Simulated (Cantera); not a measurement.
What does this Cantera script print?

```python
import numpy as np
import cantera as ct

gas_names = """
    NO O2 B2O2 NO2
""".split()
cond_names = """
    B(b) B(L) BN(s)
""".split()


# ... load() reads the species with a 1 bar reference pressure and builds the phases ...
species = {s.name: s for s in load("nasa_gas.yaml", gas_names) + load("nasa_condensed.yaml", cond_names)}
# Each term lists the table entries of one substance; the one whose range holds T is used.
reactions = {
    '2 B + 2 NO(g) = O2(g) + 2 BN':
        [(-2, ['B(b)', 'B(L)']), (-2, ['NO']), (1, ['O2']), (2, ['BN(s)'])],
    '2 NO(g) + B2O2(g) = 2 NO2(g) + 2 B':
        [(-2, ['NO']), (-1, ['B2O2']), (2, ['NO2']), (2, ['B(b)', 'B(L)'])],
}


def pick(names, T):
    return next(species[n] for n in names if species[n].thermo.min_temp <= T <= species[n].thermo.max_temp)


results = []
for label, terms in reactions.items():
    print(label)
    print("     T/K   dH/kJ  dS/(J/K)   dG/kJ   log10 K")
    for T in [1273, 1373, 1473, 1573, 1673, 1773]:
        used = [(nu, pick(names, T)) for nu, names in terms]
        dH = sum(nu * s.thermo.h(T) for nu, s in used) / 1e6
        dS = sum(nu * s.thermo.s(T) for nu, s in used) / 1e3
        dG = dH - T * dS / 1e3
        logK = -dG * 1e6 / (ct.gas_constant * T * np.log(10))
        results.append((label, T, dH, dS, dG, logK, [s.name for _, s in used]))
        print(f"{T:8g} {dH:8.1f} {dS:8.1f} {dG:8.1f} {logK:8.2f}")
```

It prints:

```
2 B + 2 NO(g) = O2(g) + 2 BN
     T/K   dH/kJ  dS/(J/K)   dG/kJ   log10 K
    1273   -683.8   -201.2   -427.7    17.55
    1373   -683.1   -200.7   -407.6    15.51
    1473   -682.5   -200.2   -387.5    13.74
    1573   -681.8   -199.8   -367.5    12.20
    1673   -681.2   -199.4   -347.6    10.85
    1773   -680.6   -199.0   -327.7     9.65
2 NO(g) + B2O2(g) = 2 NO2(g) + 2 B
     T/K   dH/kJ  dS/(J/K)   dG/kJ   log10 K
    1273    345.5   -172.1    564.6   -23.17
    1373    346.8   -171.2    581.8   -22.13
    1473    348.1   -170.2    598.9   -21.24
    1573    349.5   -169.3    615.8   -20.45
    1673    351.0   -168.4    632.7   -19.75
    1773    352.5   -167.5    649.5   -19.13
```

Source: NASA polynomial tables (part measured, part estimated), evaluated in Cantera. Condensed species are held in their standard states even where they would react or evaporate.
